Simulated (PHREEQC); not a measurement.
Consider water at 25 °C with 0.011 mol HF, 0.00065 mol NH4F, 0.0072 mol (NH4)2SiF6 and 0.028 mol H3PO4 per kg of water. Closed to the air; pH follows from the charge balance.

Computed with PHREEQC (ion-association model, wateq4f.dat).

Q: Give the saturation index SI = log(IAP/K) of SiO2(a) (SiO2), Chalcedony (SiO2), Quartz (SiO2), before anything precipitates. Which could form?

A: SiO2(a) -2.88; Chalcedony -2.04; Quartz -1.62. All of them are undersaturated. (pH 1.97.)

H3PO4, which wateq4f.dat lacks, is added to it with the constant of phreeqc.dat. SiF6-2 is the database's only silicon fluoride.
